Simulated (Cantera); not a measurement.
Cantera run:

```python
import numpy as np
import cantera as ct

gas_names = """
    N2 N2O
""".split()
cond_names = """
    BaO(s) BaO(L) Ba(cr) Ba(L)
""".split()


# ... load() reads the species with a 1 bar reference pressure and builds the phases ...
species = {s.name: s for s in load("nasa_gas.yaml", gas_names) + load("nasa_condensed.yaml", cond_names)}
# Each term lists the table entries of one substance; the one whose range holds T is used.
reactions = {
    'BaO + N2(g) = Ba + N2O(g)':
        [(-1, ['BaO(s)', 'BaO(L)']), (-1, ['N2']), (1, ['Ba(cr)', 'Ba(L)']), (1, ['N2O'])],
}


def pick(names, T):
    return next(species[n] for n in names if species[n].thermo.min_temp <= T <= species[n].thermo.max_temp)


results = []
for label, terms in reactions.items():
    print(label)
    print("     T/K   dH/kJ  dS/(J/K)   dG/kJ   log10 K")
    for T in [300, 875, 925, 975, 1025, 1075, 1125, 1175, 1225, 1275]:
        used = [(nu, pick(names, T)) for nu, names in terms]
        dH = sum(nu * s.thermo.h(T) for nu, s in used) / 1e6
        dS = sum(nu * s.thermo.s(T) for nu, s in used) / 1e3
        dG = dH - T * dS / 1e3
        logK = -dG * 1e6 / (ct.gas_constant * T * np.log(10))
        results.append((label, T, dH, dS, dG, logK, [s.name for _, s in used]))
        print(f"{T:8g} {dH:8.1f} {dS:8.1f} {dG:8.1f} {logK:8.2f}")
```

Output:

```
BaO + N2(g) = Ba + N2O(g)
     T/K   dH/kJ  dS/(J/K)   dG/kJ   log10 K
     300    629.7     18.6    624.1  -108.67
     875    628.4     14.9    615.3   -36.73
     925    628.6     15.1    614.6   -34.70
     975    628.8     15.4    613.8   -32.88
    1025    636.9     23.5    612.8   -31.23
    1075    637.2     23.7    611.7   -29.72
    1125    637.4     24.0    610.5   -28.34
    1175    637.7     24.2    609.3   -27.08
    1225    637.9     24.4    608.1   -25.93
    1275    638.1     24.5    606.8   -24.86
```

Cantera with NASA thermochemical tables; ideal gases at 1 bar, condensed phases pure. Condensed species are held in their standard states even where they would react or evaporate.
